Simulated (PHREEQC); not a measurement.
Predominance of As at 25 °C: total As 1e-05 mol/kgw, in an inert sodium salt; pH is set by adding NaOH or an inert acid, and the ionic strength runs from 0.10 to 0.24 mol/kgw over the map. No CO2 enters from the air. The second axis is pe, inside the stability field of water, with full redox equilibrium. Only these solids could form: Arsenolite, As_native.  Each point names the form that holds most of the As.

Computed with PHREEQC (ion-association model, wateq4f.dat).

### Question
Which form predominates at each of these points? (1) pH 5, pe 14 (Eh 0.83 V); (2) pH 10, pe 8 (Eh 0.47 V); (3) pH 1, pe 11 (Eh 0.65 V).

### Answer
(1) H2AsO4-; (2) HAsO4-2; (3) H3AsO4 (aq).

Phases and species missing from the database can't appear, and slow reactions may keep a real system off this map.
